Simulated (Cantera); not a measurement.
Input (Python, Cantera) and output of one run.

```python
import numpy as np
import cantera as ct

gas_names = [...]  # 151 gases of nasa_gas.yaml made of C, H, N, O, Si
cond_names = """
    C(gr) C6H6(L) C7H8(L) C8H18(L),n-octa H2O(s) H2O(L) Si(cr) Si(L) SiC(b) SiO2(Lqz) SiO2(hqz) SiO2(L)
    Si2N2O(s) Si3N4(a)
""".split()


# ... load() reads the species with a 1 bar reference pressure and builds the phases ...
atoms = {
    'SiC': {'Si': 1, 'C': 1},
    'N2O': {'N': 2, 'O': 1},
    'H2': {'H': 2},
}
top_T = {'C(gr)': 4500, 'SiC(b)': 3050, 'Si2N2O(s)': 2100, 'Si3N4(a)': 2400}  # K; cautious upper limits of use, not melting points


# ... equilibrate(T, P, feed) seeds the gas with the atoms and calls Mixture.equilibrate('TP', solver="vcs", rtol=1e-11, max_steps=5000) ...
results = []
P = 13332.2  # Pa
for T in [900, 1000, 1100, 1200, 1300, 1400, 1500, 1600, 1700, 1800, 1900, 2000, 2100, 2200]:
    for m in [0.16, 0.24, 0.33, 0.42, 0.5, 0.59, 0.68, 0.77, 0.85, 0.94]:
        feed = {'SiC': 1, 'N2O': m, 'H2': 38}  # mol
        mix = equilibrate(T, P, feed)
        results.append((T, P, feed, dict(zip(mix.species_names, mix.species_moles))))

for T, P, feed, n in results:
    print(f"{T:7g} {feed['N2O']:10.4g}  " + (" + ".join(c for c in cond_names if n.get(c, 0) > 1e-12) or "gas only"))
```

It prints:

```
    900       0.16  SiC(b) + Si2N2O(s)
    900       0.24  SiC(b) + Si2N2O(s)
    900       0.33  SiC(b) + Si2N2O(s)
    900       0.42  SiC(b) + Si2N2O(s)
    900        0.5  SiC(b) + Si2N2O(s)
    900       0.59  SiO2(hqz) + Si2N2O(s)
    900       0.68  SiO2(hqz) + Si2N2O(s)
    900       0.77  SiO2(hqz) + Si2N2O(s)
    900       0.85  SiO2(hqz) + Si2N2O(s)
    900       0.94  SiO2(hqz) + Si2N2O(s)
   1000       0.16  SiC(b) + Si2N2O(s)
   1000       0.24  C(gr) + SiC(b) + Si2N2O(s)
   1000       0.33  C(gr) + SiC(b) + Si2N2O(s)
   1000       0.42  C(gr) + SiC(b) + Si2N2O(s)
   1000        0.5  C(gr) + SiC(b) + Si2N2O(s)
   1000       0.59  C(gr) + SiO2(hqz) + Si2N2O(s)
   1000       0.68  C(gr) + SiO2(hqz) + Si2N2O(s)
   1000       0.77  C(gr) + SiO2(hqz) + Si2N2O(s)
   1000       0.85  C(gr) + SiO2(hqz) + Si2N2O(s)
   1000       0.94  C(gr) + SiO2(hqz) + Si2N2O(s)
   1100       0.16  C(gr) + SiC(b) + Si2N2O(s)
   1100       0.24  C(gr) + SiC(b) + Si2N2O(s)
   1100       0.33  C(gr) + SiC(b) + Si2N2O(s)
   1100       0.42  C(gr) + SiC(b) + Si2N2O(s)
   1100        0.5  C(gr) + SiC(b) + Si2N2O(s)
   1100       0.59  C(gr) + SiO2(hqz) + Si2N2O(s)
   1100       0.68  C(gr) + SiO2(hqz) + Si2N2O(s)
   1100       0.77  C(gr) + SiO2(hqz) + Si2N2O(s)
   1100       0.85  C(gr) + SiO2(hqz) + Si2N2O(s)
   1100       0.94  C(gr) + SiO2(hqz) + Si2N2O(s)
   1200       0.16  C(gr) + SiC(b) + Si2N2O(s)
   1200       0.24  C(gr) + SiC(b) + Si2N2O(s)
   1200       0.33  C(gr) + SiC(b) + Si2N2O(s)
   1200       0.42  C(gr) + SiC(b) + Si2N2O(s)
   1200        0.5  C(gr) + SiC(b) + Si2N2O(s)
   1200       0.59  C(gr) + Si2N2O(s)
   1200       0.68  C(gr) + Si2N2O(s)
   1200       0.77  C(gr) + Si2N2O(s)
   1200       0.85  C(gr) + Si2N2O(s)
   1200       0.94  C(gr) + Si2N2O(s)
   1300       0.16  C(gr) + SiC(b) + Si2N2O(s)
   1300       0.24  C(gr) + SiC(b) + Si2N2O(s)
   1300       0.33  C(gr) + SiC(b) + Si2N2O(s)
   1300       0.42  C(gr) + SiC(b) + Si2N2O(s)
   1300        0.5  C(gr) + SiC(b) + Si2N2O(s)
   1300       0.59  C(gr) + Si2N2O(s)
   1300       0.68  C(gr) + Si2N2O(s)
   1300       0.77  C(gr) + Si2N2O(s)
   1300       0.85  C(gr) + Si2N2O(s)
   1300       0.94  C(gr) + Si2N2O(s)
   1400       0.16  C(gr) + SiC(b) + Si2N2O(s)
   1400       0.24  C(gr) + SiC(b) + Si2N2O(s)
   1400       0.33  C(gr) + SiC(b) + Si2N2O(s)
   1400       0.42  C(gr) + SiC(b) + Si2N2O(s)
   1400        0.5  C(gr) + SiC(b) + Si2N2O(s)
   1400       0.59  C(gr) + Si2N2O(s)
   1400       0.68  C(gr) + Si2N2O(s)
   1400       0.77  C(gr) + Si2N2O(s)
   1400       0.85  C(gr) + Si2N2O(s)
   1400       0.94  C(gr) + Si2N2O(s)
   1500       0.16  SiC(b) + Si2N2O(s)
   1500       0.24  SiC(b) + Si2N2O(s)
   1500       0.33  SiC(b) + Si2N2O(s)
   1500       0.42  SiC(b) + Si2N2O(s)
   1500        0.5  SiC(b) + Si2N2O(s)
   1500       0.59  SiC(b) + Si2N2O(s)
   1500       0.68  SiC(b) + Si2N2O(s)
   1500       0.77  C(gr) + SiC(b) + Si2N2O(s)
   1500       0.85  C(gr) + SiC(b) + Si2N2O(s)
   1500       0.94  C(gr) + SiC(b) + Si2N2O(s)
   1600       0.16  SiC(b) + Si2N2O(s)
   1600       0.24  SiC(b) + Si2N2O(s)
   1600       0.33  SiC(b) + Si2N2O(s)
   1600       0.42  SiC(b) + Si2N2O(s)
   1600        0.5  SiC(b) + Si2N2O(s)
   1600       0.59  SiC(b) + Si2N2O(s)
   1600       0.68  SiC(b) + Si2N2O(s)
   1600       0.77  SiC(b) + Si2N2O(s)
   1600       0.85  SiC(b) + Si2N2O(s)
   1600       0.94  SiC(b) + Si2N2O(s)
   1700       0.16  SiC(b)
   1700       0.24  SiC(b)
   1700       0.33  SiC(b) + Si2N2O(s)
   1700       0.42  SiC(b) + Si2N2O(s)
   1700        0.5  SiC(b) + Si2N2O(s)
   1700       0.59  SiC(b) + Si2N2O(s)
   1700       0.68  SiC(b) + Si2N2O(s)
   1700       0.77  SiC(b) + Si2N2O(s)
   1700       0.85  SiC(b) + Si2N2O(s)
   1700       0.94  SiC(b) + Si2N2O(s)
   1800       0.16  SiC(b)
   1800       0.24  SiC(b)
   1800       0.33  SiC(b)
   1800       0.42  SiC(b)
   1800        0.5  SiC(b)
   1800       0.59  SiC(b)
   1800       0.68  SiC(b)
   1800       0.77  SiC(b)
   1800       0.85  SiC(b)
   1800       0.94  SiC(b)
   1900       0.16  SiC(b)
   1900       0.24  SiC(b)
   1900       0.33  SiC(b)
   1900       0.42  SiC(b)
   1900        0.5  SiC(b)
   1900       0.59  SiC(b)
   1900       0.68  SiC(b)
   1900       0.77  SiC(b)
   1900       0.85  SiC(b)
   1900       0.94  SiC(b)
   2000       0.16  SiC(b)
   2000       0.24  SiC(b)
   2000       0.33  SiC(b)
   2000       0.42  SiC(b)
   2000        0.5  SiC(b)
   2000       0.59  SiC(b)
   2000       0.68  SiC(b)
   2000       0.77  SiC(b)
   2000       0.85  SiC(b)
   2000       0.94  SiC(b)
   2100       0.16  SiC(b)
   2100       0.24  SiC(b)
   2100       0.33  SiC(b)
   2100       0.42  SiC(b)
   2100        0.5  SiC(b)
   2100       0.59  SiC(b)
   2100       0.68  SiC(b)
   2100       0.77  SiC(b)
   2100       0.85  SiC(b)
   2100       0.94  SiC(b)
   2200       0.16  SiC(b)
   2200       0.24  SiC(b)
   2200       0.33  SiC(b)
   2200       0.42  SiC(b)
   2200        0.5  SiC(b)
   2200       0.59  SiC(b)
   2200       0.68  SiC(b)
   2200       0.77  SiC(b)
   2200       0.85  SiC(b)
   2200       0.94  SiC(b)
```

Cantera equilibrium calculation (NASA polynomials, part measured and part estimated; ideal gas, pure solids and liquids). Mutual solubility and eutectic melting of coexisting phases are not modelled.
